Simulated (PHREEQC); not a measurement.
A solution holds 7 mmol/kgw Ba(NO3)2, 0.29 mmol/kgw Na2SO4 and 8.2 mmol/kgw CsF, at 25 °C. Closed to the air; pH follows from the charge balance.

Equilibrium calculation in PHREEQC: ion-association model, wateq4f.dat.

### Question
The ionic strength comes out as 0.0295 mol/kgw. What activity coefficients do Ba+2, F-, Na+, SO4-2, NO3- get?

### Answer
Ba+2 0.53, F- 0.85, Na+ 0.85, SO4-2 0.53, NO3- 0.84.

Precipitation was switched off in this run. The solution is supersaturated, for example in Barite, so a real one may precipitate; this is no full list.
